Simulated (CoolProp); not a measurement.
A simple Rankine cycle with isopentane: condensing at 333.15 K, boiler at 0.953 MPa, turbine inlet 499 K, turbine efficiency 0.85, pump efficiency 0.6, no recuperator. Each further row changes one setting.

Model: reference Helmholtz-energy equation of state, Lemmon 2006, in CoolProp. It is a short technical equation, of lower accuracy than the large ones.

```json
[
 {"case": "as stated", "thermal efficiency (%)": "8.1", "net work (kJ/kg)": "54.4", "heat in (kJ/kg)": "673", "turbine exit temperature (K)": "472.1", "volume ratio over the turbine": "3.49"},
 {"case": "condensing temperature 325.15 K", "thermal efficiency (%)": "9.3", "net work (kJ/kg)": "64.3", "heat in (kJ/kg)": "693", "turbine exit temperature (K)": "467.6", "volume ratio over the turbine": "4.35"},
 {"case": "boiler pressure 0.667 MPa", "thermal efficiency (%)": "5.9", "net work (kJ/kg)": "39.9", "heat in (kJ/kg)": "679", "turbine exit temperature (K)": "480.2", "volume ratio over the turbine": "2.42"},
 {"case": "turbine efficiency 0.75", "thermal efficiency (%)": "7.1", "net work (kJ/kg)": "47.7", "heat in (kJ/kg)": "673", "turbine exit temperature (K)": "474.8", "volume ratio over the turbine": "3.51"}
]
```
